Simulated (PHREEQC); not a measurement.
Dissolve 0.0026 mol/kgw H3AsO4, 0.0057 mol/kgw NaOH and 0.0036 mol/kgw FeCl3 at 85 °C. Closed to the air; pH follows from the charge balance.

Equilibrium calculation in PHREEQC: ion-association model, wateq4f.dat.

Give the saturation index SI = log(IAP/K) of Hematite (Fe2O3), Goethite (FeOOH), before anything precipitates. Which could form?

Hematite +15.07; Goethite +6.41. Supersaturated: Hematite, Goethite. (pH 2.87.)

The database's scorodite may be far more soluble than the real mineral, and it has no iron arsenate complexes; the constant wasn't checked at its source. At this temperature some constants are extrapolated from 25 °C, and those without enthalpy data are left unchanged.
